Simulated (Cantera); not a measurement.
Mixture: CH3OH : O2 : N2 = 1 : 1.15 : 4.34 (molar parts), equivalence ratio 1.3, at 9.87 atm, adiabatic and at constant volume. Ignition delay is the time to a rise of 400 K.

Model: GRI-Mech 3.0 (53 species, 325 reactions), integrated in Cantera. GRI-Mech 3.0 was tuned for natural gas; its chemistry of methanol as a main component is partial and can be far from experiment.

### Question
At T0 = 1525 K, what is the delay, and which 8 reactions control it most (d ln τ / d ln k, from doubling and halving each rate constant)?

### Answer
The delay is 20.2 µs.
```tsv
reaction	d ln τ / d ln k	faster rate
2 OH (+M) <=> H2O2 (+M)	-0.26	shortens it
CH2O + HO2 <=> H2O2 + HCO	-0.22	shortens it
CH3 + OH (+M) <=> CH3OH (+M)	-0.20	shortens it
CH2(S) + H2O (+M) <=> CH3OH (+M)	-0.18	shortens it
CH3OH + OH <=> CH3O + H2O	-0.09	shortens it
H + O2 <=> O + OH	-0.09	shortens it
H2O2 + OH <=> H2O + HO2	0.07	lengthens it
CH3OH + H <=> CH2OH + H2	0.06	lengthens it
```
